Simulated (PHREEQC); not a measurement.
Dissolve 2.15 mmol/kgw HF, 19.5 mmol/kgw (CH3)4NF and 135 mmol/kgw H2SiF6 at 5 °C. Closed to the air; pH follows from the charge balance.

Equilibrium calculation in PHREEQC: ion-association model, wateq4f.dat.

Q: Give the saturation index SI = log(IAP/K) of Quartz (SiO2), SiO2(a) (SiO2), before anything precipitates. Which could form?

A: Quartz -1.25; SiO2(a) -2.66. All of them are undersaturated. (pH 0.71.)

(CH3)4N+ isn't in the database: it is added as a free cation with an ion size of 4 Å. Constants without temperature data keep their 25 °C values here. SiF6-2 is the database's only silicon fluoride.
